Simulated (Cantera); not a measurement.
A closed system holds: 1 mol TiN, 0.34 mol N₂, at 133 Pa.

Cantera equilibrium calculation (NASA polynomials, part measured and part estimated; ideal gas, pure solids and liquids). Candidate condensed phases: Ti, TiN; 3 gas species. TiN: taken at fixed stoichiometry. Equilibrium is a limit: real reactors are often held back by kinetics, nucleation or transport.

Which condensed phases are stable at each of these points (T (K)): 2475, 2525, 2575, 2625, 2675, 2725, 2775, 2825, 2875, 2925?


```tsv
T (K)	condensed phases	Ti condensed (%)
2475	TiN(s)	85.9
2525	gas only	0.0
2575	gas only	0.0
2625	gas only	0.0
2675	gas only	0.0
2725	gas only	0.0
2775	gas only	0.0
2825	gas only	0.0
2875	gas only	0.0
2925	gas only	0.0
```

At 2475 K the condensed part is TiN(s). From 2525 K to 2925 K nothing is condensed.
